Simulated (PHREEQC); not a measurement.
# Acid mine or pickling water: an equilibrium model

Synthetic water in mg/kgw, 25 °C, pH 3.09, pe 8: Na 319; K 19.3; Ca 779; Mg 70; Cl 637; S(6) as SO4 2080; Pb 80; Ba 2.75.

Valence states are taken as typed.

Computed with PHREEQC (ion-association model, phreeqc.dat).

```json
{
 "ionic_strength": "0.0759 mol/kgw",
 "specific_conductance": "5010 µS/cm",
 "density": "1.001 g/cm³",
 "total_alkalinity": "-1.56 meq/kg",
 "charge_balance_error": "0.1 %"
}
```

```tsv
species	molality	activity	log γ
Cl-	0.0179	0.0141	-0.104
SO4-2	0.0137	0.00560	-0.390
Ca+2	0.0137	0.00580	-0.374
Na+	0.0135	0.0108	-0.096
CaSO4	0.00567	0.00577	0.008
Mg+2	0.00184	0.000804	-0.360
MgSO4	0.00104	0.00105	0.008
```

This is a speciation only: nothing precipitates in the calculation. Saturation is exceeded, for instance for Barite, Anglesite; the values hold only as long as no solid forms.
